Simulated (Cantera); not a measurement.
Input (Python, Cantera) and output of one run.

```python
import numpy as np
import cantera as ct

gas_names = [...]  # 62 gases of nasa_gas.yaml made of F, H, N, O, S
cond_names = """
    H2O(s) H2O(L) H2SO4(L) S(cr1) S(cr2) S(L)
""".split()


# ... load() reads the species with a 1 bar reference pressure and builds the phases ...
atoms = {
    'SF6': {'S': 1, 'F': 6},
    'H2O': {'H': 2, 'O': 1},
    'N2': {'N': 2},
}
top_T = {}  # K; cautious upper limits of use, not melting points


# ... equilibrate(T, P, feed) seeds the gas with the atoms and calls Mixture.equilibrate('TP', solver="vcs", rtol=1e-11, max_steps=5000) ...
results = []
T = 1400  # K
P = 7200  # Pa
for m in [2.2, 2.8, 3.6, 4.6, 5.9, 7.5, 9.6, 12, 16, 20]:
    feed = {'SF6': 1, 'H2O': 0.053, 'N2': m}  # mol
    mix = equilibrate(T, P, feed)
    results.append((T, P, feed, dict(zip(mix.species_names, mix.species_moles))))
    x = sorted(zip(gas.X, gas.species_names), reverse=True)
    print(f"T = {T:g} K  P = {P:g} Pa  n(N2) = {m:g} mol  gas = {mix.phase_moles(0):.4g} mol")
    print("   x: " + "  ".join(f"{s} {v:.3e}" for v, s in x if v > 0.0001))
    print("   condensed (mol): " + ("  ".join(f"{mix.phase(i).name} {mix.phase_moles(i):.4g}"
          for i in range(1, mix.n_phases) if mix.phase_moles(i) > 1e-12) or "none"))
```

Result:

```
T = 1400 K  P = 7200 Pa  n(N2) = 2.2 mol  gas = 3.529 mol
   x: N2 6.233e-01  SF6 2.446e-01  F 6.269e-02  SF4 3.071e-02  HF 3.003e-02  SO2F2 6.276e-03  SOF2 1.479e-03  O2 4.751e-04  SF5 2.405e-04
   condensed (mol): none
T = 1400 K  P = 7200 Pa  n(N2) = 2.8 mol  gas = 4.154 mol
   x: N2 6.741e-01  SF6 2.049e-01  F 5.919e-02  SF4 2.886e-02  HF 2.552e-02  SO2F2 5.287e-03  SOF2 1.394e-03  O2 3.797e-04  SF5 2.134e-04
   condensed (mol): none
T = 1400 K  P = 7200 Pa  n(N2) = 3.6 mol  gas = 4.984 mol
   x: N2 7.222e-01  SF6 1.678e-01  F 5.546e-02  SF4 2.692e-02  HF 2.127e-02  SO2F2 4.355e-03  SOF2 1.304e-03  O2 2.945e-04  SF5 1.865e-04
   condensed (mol): none
T = 1400 K  P = 7200 Pa  n(N2) = 4.6 mol  gas = 6.02 mol
   x: N2 7.642e-01  SF6 1.361e-01  F 5.180e-02  SF4 2.503e-02  HF 1.761e-02  SO2F2 3.555e-03  SOF2 1.216e-03  O2 2.254e-04  SF5 1.620e-04
   condensed (mol): none
T = 1400 K  P = 7200 Pa  n(N2) = 5.9 mol  gas = 7.362 mol
   x: N2 8.014e-01  SF6 1.085e-01  F 4.809e-02  SF4 2.315e-02  HF 1.440e-02  SO2F2 2.854e-03  SOF2 1.129e-03  O2 1.687e-04  SF5 1.391e-04
   condensed (mol): none
T = 1400 K  P = 7200 Pa  n(N2) = 7.5 mol  gas = 9.009 mol
   x: N2 8.325e-01  SF6 8.609e-02  F 4.457e-02  SF4 2.139e-02  HF 1.177e-02  SO2F2 2.282e-03  SOF2 1.047e-03  O2 1.254e-04  SF5 1.191e-04
   condensed (mol): none
T = 1400 K  P = 7200 Pa  n(N2) = 9.6 mol  gas = 11.17 mol
   x: N2 8.598e-01  SF6 6.700e-02  F 4.104e-02  SF4 1.963e-02  HF 9.493e-03  SO2F2 1.791e-03  SOF2 9.650e-04  SF5 1.006e-04
   condensed (mol): none
T = 1400 K  P = 7200 Pa  n(N2) = 12 mol  gas = 13.62 mol
   x: N2 8.808e-01  SF6 5.282e-02  F 3.794e-02  SF4 1.811e-02  HF 7.780e-03  SO2F2 1.423e-03  SOF2 8.936e-04
   condensed (mol): none
T = 1400 K  P = 7200 Pa  n(N2) = 16 mol  gas = 17.71 mol
   x: N2 9.034e-01  SF6 3.824e-02  F 3.410e-02  SF4 1.623e-02  HF 5.985e-03  SO2F2 1.042e-03  SOF2 8.056e-04
   condensed (mol): none
T = 1400 K  P = 7200 Pa  n(N2) = 20 mol  gas = 21.79 mol
   x: N2 9.179e-01  F 3.125e-02  SF6 2.937e-02  SF4 1.484e-02  HF 4.865e-03  SO2F2 8.086e-04  SOF2 7.404e-04
   condensed (mol): none
```

Equilibrium computed with Cantera from the NASA thermochemical tables; the gas is ideal and each condensed phase is pure. The tables' values for SOF2, SF5, SF3 are old estimates; treat these amounts as uncertain.
